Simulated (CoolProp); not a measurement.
The fluid at 407.6 K and 8.92 MPa is throttled through a valve to 4.37 MPa with no heat exchange. The same conditions are run with several fluids, on thermodynamics alone (safety and materials aside).

Values from CoolProp's reference Helmholtz-energy equation of state of each fluid (decamethyltetrasiloxane (MD2M): Thol 2017; n-dodecane: Lemmon 2004; n-nonane: Lemmon 2006; R142b: Lemmon 2006; diethyl ether: Thol 2014).

```csv
fluid,temperature change (K),final density (kg/m³)
decamethyltetrasiloxane (MD2M),…,…
n-dodecane,+1.4,668
n-nonane,…,630
R142b,-5.6,…
diethyl ether,-0.3,568
```

**Question.** What belongs in the gaps?

**Answer.** 
- decamethyltetrasiloxane (MD2M), temperature change (K): +1.5
- decamethyltetrasiloxane (MD2M), final density (kg/m³): 748
- n-nonane, temperature change (K): +1.3
- R142b, final density (kg/m³): 749
